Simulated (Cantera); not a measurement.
## Adiabatic ignition

An adiabatic, constant-pressure homogeneous reactor starts with C₂H₄ : O₂ : N₂ = 1 : 3.57 : 25 (molar parts), equivalence ratio 0.84, at 1075 K and 5.00 bar.

Cantera simulation using GRI-Mech 3.0 (53 species, 325 reactions); the numbers are that mechanism's predictions, not measurements. GRI-Mech 3.0 was tuned for natural gas; its chemistry of ethylene as a main component is partial and can be far from experiment.

```
t (s)     T (K)  x C₂H₄    x O₂      x H₂   x CO₂     x CH₄
--------  -----  ------  ------  --------  ------  --------
9.00e-6    1075  0.0338   0.121  9.08e-11  <1e-12    <1e-12
3.13e-5    1075  0.0338   0.121  3.15e-10  <1e-12    <1e-12
0.000109   1075  0.0338   0.121   1.10e-9  <1e-12    <1e-12
0.000377   1075  0.0338   0.121   3.80e-9  <1e-12    <1e-12
0.00131    1075  0.0338   0.121   1.32e-8  <1e-12  3.93e-12
0.00455    1075  0.0338   0.121   4.59e-8  <1e-12  2.89e-11
0.0158     1075  0.0338   0.121   1.60e-7  <1e-12  8.01e-10
0.0549     2238  <1e-12  0.0192  0.000311  0.0659    <1e-12
0.191      2233  <1e-12  0.0179  0.000311  0.0659    <1e-12
0.663      2232  <1e-12  0.0177  0.000311  0.0659    <1e-12
2.30       2232  <1e-12  0.0177  0.000311  0.0659    <1e-12
8.00       2232  <1e-12  0.0177  0.000311  0.0659    <1e-12
```
x: mole fraction; the columns are a selection and need not sum to one.

```
Item                                                                  Result
---------------------------------  -----------------------------------------
time of steepest temperature rise                                    34.0 ms
temperature at 8.00 s                                                 2232 K
equilibrium temperature                                               2232 K
x(C₂H₄) at 8.00 s                      <1e-12 (gas-phase equilibrium <1e-12)
x(O₂) at 8.00 s                        0.0177 (gas-phase equilibrium 0.0177)
x(H₂) at 8.00 s                    0.000311 (gas-phase equilibrium 0.000311)
```
